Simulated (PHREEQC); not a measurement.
Part of a PHREEQC output (ion-association model, wateq4f.dat) (species under 1e-09 mol/kgw left out):

```
Initial solution 1.

-----------------------------Solution composition------------------------------

	Elements           Molality       Moles

	C(4)              2.100e-03   2.100e-03
	K                 3.160e-01   3.160e-01
	S(6)              2.800e-02   2.800e-02

----------------------------Description of solution----------------------------

                                       pH  =  13.074      Charge balance
                                       pe  =   4.000
                        Activity of water  =   0.990
                 Ionic strength (mol/kgw)  =   3.267e-01
                       Mass of water (kg)  =   1.000e+00
                 Total alkalinity (eq/kg)  =   2.600e-01
                       Total CO2 (mol/kg)  =   2.100e-03
                       Temperature (°C)  =  30.00
                  Electrical balance (eq)  =  -4.127e-14
 Percent error, 100*(Cat-|An|)/(Cat+|An|)  =  -0.00
                               Iterations  =  10
                                  Total H  = 1.112682e+02
                                  Total O  = 5.588032e+01

----------------------------Distribution of species----------------------------

                                               Log       Log       Log    mole V
   Species          Molality    Activity  Molality  Activity     Gamma  cm³/mol

   OH-             2.558e-01   1.701e-01    -0.592    -0.769    -0.177     (0)
   H2O             5.551e+01   9.899e-01     1.744    -0.004     0.000     18.09
C(4)          2.100e-03
   CO3-2           2.099e-03   5.477e-04    -2.678    -3.261    -0.583     (0)
   HCO3-           1.253e-06   8.953e-07    -5.902    -6.048    -0.146     (0)
K             3.160e-01
   K+              3.063e-01   2.059e-01    -0.514    -0.686    -0.172     (0)
   KSO4-           9.703e-03   6.935e-03    -2.013    -2.159    -0.146     (0)
S(6)          2.800e-02
   SO4-2           1.830e-02   4.399e-03    -1.738    -2.357    -0.619     (0)
   KSO4-           9.703e-03   6.935e-03    -2.013    -2.159    -0.146     (0)

------------------------------Saturation indices-------------------------------

  Phase               SI** log IAP   log K(303 K,   1 atm)

  CO2(g)          -11.27    -12.79   -1.52  CO2
  H2(g)           -34.15    -37.32   -3.17  H2
  H2O(g)           -1.39     -0.00    1.38  H2O
  O2(g)           -13.23    -16.16   -2.93  O2

**For a gas, SI = log10(fugacity). Fugacity = pressure * phi / 1 atm.
  For ideal gases, phi = 1.
```

**Question.** What share of the S does its main species hold, and what mean charge does dissolved S carry?

**Answer.** SO4-2 holds 65 % of the S; over all its species the charge per S is -1.65.

No solid was allowed to form. Species that the database lacks are ignored. Rows of some solids may be left out of the saturation table. The pe isn't typed and stays at its default of 4, so the indices of metals, sulfur and redox gases mean little.
